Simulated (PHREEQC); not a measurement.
PHREEQC input (ion-association model, phreeqc.dat):

```
SOLUTION_MASTER_SPECIES
  Tma  Tma+  0  Tma  74.145  # tetramethylammonium, taken as a free cation
SOLUTION_SPECIES
  Tma+ = Tma+
    -log_k 0
    -gamma 4.0 0
SOLUTION 1
  temp 25
  units mol/kgw
  pH 7 charge
  K 0.0038
  Cl 0.00092
  Tma 0.00092
END
```

Output:

```
Initial solution 1.

-----------------------------Solution composition------------------------------

	Elements           Molality       Moles

	Cl                9.200e-04   9.200e-04
	K                 3.800e-03   3.800e-03
	Tma               9.200e-04   9.200e-04

----------------------------Description of solution----------------------------

                                       pH  =  11.542      Charge balance
                                       pe  =   4.000
    Specific Conductance (µS/cm,  25°C)  = 1047
                        Density (g/cm³)  =   0.99732
                               Volume (L)  =   1.00300
                        Activity of water  =   1.000
                 Ionic strength (mol/kgw)  =   4.720e-03
                       Mass of water (kg)  =   1.000e+00
                 Total alkalinity (eq/kg)  =   3.800e-03
                       Temperature (°C)  =  25.00
                  Electrical balance (eq)  =  -8.782e-18
 Percent error, 100*(Cat-|An|)/(Cat+|An|)  =  -0.00
                               Iterations  =   8
                                  Total H  = 1.110162e+02
                                  Total O  = 5.551002e+01

----------------------------Distribution of species----------------------------

                                               Log       Log       Log    mole V
   Species          Molality    Activity  Molality  Activity     Gamma  cm³/mol

   OH-             3.800e-03   3.526e-03    -2.420    -2.453    -0.032     -4.07
   H+              3.069e-12   2.870e-12   -11.513   -11.542    -0.029      0.00
   H2O             5.551e+01   9.998e-01     1.744    -0.000     0.000     18.07
Cl            9.200e-04
   Cl-             9.200e-04   8.540e-04    -3.036    -3.069    -0.032     18.11
H(0)          1.165e-34
   H2              5.825e-35   5.831e-35   -34.235   -34.234     0.000     28.61
K             3.800e-03
   K+              3.800e-03   3.527e-03    -2.420    -2.453    -0.032      9.04
O(0)          2.449e-24
   O2              1.224e-24   1.226e-24   -23.912   -23.912     0.000     30.40
Tma           9.200e-04
   Tma+            9.200e-04   8.544e-04    -3.036    -3.068    -0.032     (0)

------------------------------Saturation indices-------------------------------

  Phase               SI** log IAP   log K(298 K,   1 atm)

  H2(g)           -31.13    -34.23   -3.10  H2
  H2O(g)           -1.50     -0.00    1.50  H2O
  O2(g)           -21.02    -23.91   -2.89  O2
  Sylvite          -6.42     -5.52    0.90  KCl

**For a gas, SI = log10(fugacity). Fugacity = pressure * phi / 1 atm.
  For ideal gases, phi = 1.
```

This is a speciation only: nothing precipitates in the calculation. (CH3)4N+ isn't in the database: it is added as a free cation with an ion size of 4 Å. Rows of some solids may be left out of the saturation table. The pe isn't typed and stays at its default of 4, so the indices of metals, sulfur and redox gases mean little. The printed conductance leaves out ions that have no diffusion coefficient in the database.
